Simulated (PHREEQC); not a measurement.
Make-up at 25 °C: 31 mmol/kgw KOH, 0.11 mmol/kgw Na2SiO3 and 4.3 mmol/kgw K3PO4. It is in equilibrium with CO2 at log p = -3.4 (atm). Otherwise closed; pH follows from the charge balance.

Equilibrium calculation in PHREEQC: ion-association model, wateq4f.dat.

Q: Give the saturation index SI = log(IAP/K) of Nahcolite (NaHCO3), SiO2(a) (SiO2), Chalcedony (SiO2), Quartz (SiO2), before anything precipitates. Which could form?

A: Nahcolite -4.94; SiO2(a) -1.44; Chalcedony -0.60; Quartz -0.17. All of them are undersaturated. (pH 9.50.)

H3PO4, which wateq4f.dat lacks, is added to it with the constant of phreeqc.dat.

A positive SI says that a solid can form, not how fast.
